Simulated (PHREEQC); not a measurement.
Consider water at 17 °C with 0.0014 mol/kgw HF, 0.0025 mol/kgw KF and 0.0065 mol/kgw (NH4)2SiF6. Closed to the air; pH follows from the charge balance.

All values are PHREEQC results (ion-association model, wateq4f.dat), not measurements.

Give the saturation index SI = log(IAP/K) of Chalcedony (SiO2), SiO2(a) (SiO2), Quartz (SiO2), before anything precipitates. Which could form?

Chalcedony -0.29; SiO2(a) -1.16; Quartz +0.17. Supersaturated: Quartz. (pH 3.40.)

SiF6-2 is the database's only silicon fluoride.
